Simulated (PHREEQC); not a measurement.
PHREEQC input (ion-association model, wateq4f.dat):

```
SOLUTION 1
  temp 50
  units mol/kgw
  pH 7 charge
  Cl 0.00836
  Fe(3) 0.0027
  Ni 0.00013
  S(6) 0.08047
  Na 0.00094
END
```

Output (species under 1e-10 mol/kgw left out):

```
Initial solution 1.

-----------------------------Solution composition------------------------------

	Elements           Molality       Moles

	Cl                8.360e-03   8.360e-03
	Fe(3)             2.700e-03   2.700e-03
	Na                9.400e-04   9.400e-04
	Ni                1.300e-04   1.300e-04
	S(6)              8.047e-02   8.047e-02

----------------------------Description of solution----------------------------

                                       pH  =   1.123      Charge balance
                                       pe  =   4.000
                        Activity of water  =   0.997
                 Ionic strength (mol/kgw)  =   1.096e-01
                       Mass of water (kg)  =   1.000e+00
                 Total alkalinity (eq/kg)  =  -1.654e-01
                       Temperature (°C)  =  50.00
                  Electrical balance (eq)  =   7.321e-16
 Percent error, 100*(Cat-|An|)/(Cat+|An|)  =   0.00
                               Iterations  =  15
                                  Total H  = 1.111725e+02
                                  Total O  = 5.582811e+01

----------------------------Distribution of species----------------------------

                                               Log       Log       Log    mole V
   Species          Molality    Activity  Molality  Activity     Gamma  cm³/mol

   H+              9.255e-02   7.542e-02    -1.034    -1.123    -0.089      0.00
   H2O             5.551e+01   9.969e-01     1.744    -0.001     0.000     18.23
Cl            8.360e-03
   Cl-             8.339e-03   6.238e-03    -2.079    -2.205    -0.126     (0)
   FeCl+2          1.991e-05   6.959e-06    -4.701    -5.157    -0.456     (0)
   NiCl+           6.990e-07   5.359e-07    -6.156    -6.271    -0.115     (0)
   FeCl2+          1.217e-07   9.333e-08    -6.915    -7.030    -0.115     (0)
   NiCl2           1.184e-08   1.214e-08    -7.927    -7.916     0.011     (0)
Fe(3)         2.700e-03
   FeSO4+          1.614e-03   1.241e-03    -2.792    -2.906    -0.114     (0)
   FeHSO4+2        7.891e-04   2.727e-04    -3.103    -3.564    -0.461     (0)
   Fe(SO4)2-       1.480e-04   1.135e-04    -3.830    -3.945    -0.115     (0)
   Fe+3            1.121e-04   1.778e-05    -3.950    -4.750    -0.800     (0)
   FeCl+2          1.991e-05   6.959e-06    -4.701    -5.157    -0.456     (0)
   FeOH+2          1.688e-05   5.900e-06    -4.773    -5.229    -0.456     (0)
   FeCl2+          1.217e-07   9.333e-08    -6.915    -7.030    -0.115     (0)
   Fe(OH)2+        7.997e-08   6.194e-08    -7.097    -7.208    -0.111     (0)
   Fe2(OH)2+4      2.533e-08   3.612e-10    -7.596    -9.442    -1.846     (0)
Na            9.400e-04
   Na+             9.198e-04   7.064e-04    -3.036    -3.151    -0.115     (0)
   NaSO4-          2.021e-05   1.565e-05    -4.694    -4.805    -0.111     (0)
Ni            1.300e-04
   Ni+2            9.898e-05   3.420e-05    -4.004    -4.466    -0.461     (0)
   NiSO4           3.029e-05   3.107e-05    -4.519    -4.508     0.011     (0)
   NiCl+           6.990e-07   5.359e-07    -6.156    -6.271    -0.115     (0)
   Ni(SO4)2-2      1.512e-08   5.226e-09    -7.820    -8.282    -0.461     (0)
   NiCl2           1.184e-08   1.214e-08    -7.927    -7.916     0.011     (0)
S(6)          8.047e-02
   HSO4-           6.668e-02   5.078e-02    -1.176    -1.294    -0.118     (0)
   SO4-2           1.104e-02   3.820e-03    -1.957    -2.418    -0.461     (0)
   FeSO4+          1.614e-03   1.241e-03    -2.792    -2.906    -0.114     (0)
   FeHSO4+2        7.891e-04   2.727e-04    -3.103    -3.564    -0.461     (0)
   Fe(SO4)2-       1.480e-04   1.135e-04    -3.830    -3.945    -0.115     (0)
   NiSO4           3.029e-05   3.107e-05    -4.519    -4.508     0.011     (0)
   NaSO4-          2.021e-05   1.565e-05    -4.694    -4.805    -0.111     (0)
   Ni(SO4)2-2      1.512e-08   5.226e-09    -7.820    -8.282    -0.461     (0)

------------------------------Saturation indices-------------------------------

  Phase               SI** log IAP   log K(323 K,   1 atm)

  Bunsenite       -13.32     -2.22   11.09  NiO
  Fe(OH)2.7Cl.3     0.66     -2.38   -3.04  Fe(OH)2.7Cl0.3
  Fe(OH)3(a)       -6.28     -1.39    4.89  Fe(OH)3
  Goethite          0.44     -1.39   -1.82  FeOOH
  H2(g)           -10.25    -13.49   -3.25  H2
  H2O(g)           -0.91     -0.00    0.91  H2O
  Halite           -6.99     -5.36    1.63  NaCl
  Hematite          2.99     -2.77   -5.76  Fe2O3
  Jarosite-Na      -8.18    -15.51   -7.33  NaFe3(SO4)2(OH)6
  JarositeH        -4.97    -13.48   -8.52  (H3O)Fe3(SO4)2(OH)6
  Maghemite        -9.16     -2.77    6.39  Fe2O3
  Mirabilite       -8.70     -8.73   -0.04  Na2SO4:10H2O
  Morenosite       -4.70     -6.89   -2.19  NiSO4:7H2O
  Ni(OH)2         -14.75     -2.22   12.53  Ni(OH)2
  Ni4(OH)6SO4     -45.55    -13.55   32.00  Ni4(OH)6SO4
  O2(g)           -54.92    -57.95   -3.03  O2
  Retgersite       -4.91     -6.89   -1.98  NiSO4:6H2O
  Thenardite       -8.51     -8.72   -0.21  Na2SO4

**For a gas, SI = log10(fugacity). Fugacity = pressure * phi / 1 atm.
  For ideal gases, phi = 1.
```

No solid was allowed to form. Examples of supersaturated solids here: Hematite (slow to form), Goethite (slow to form). Others may be too. Species that the database lacks are ignored. Away from 25 °C the constants follow the database's enthalpies or fits; those with neither stay at their 25 °C values. Rows of some solids may be left out of the saturation table. The pe isn't typed and stays at its default of 4, so the indices of metals, sulfur and redox gases mean little. Solids whose constants lack an enthalpy keep their 25 °C log K in the table.
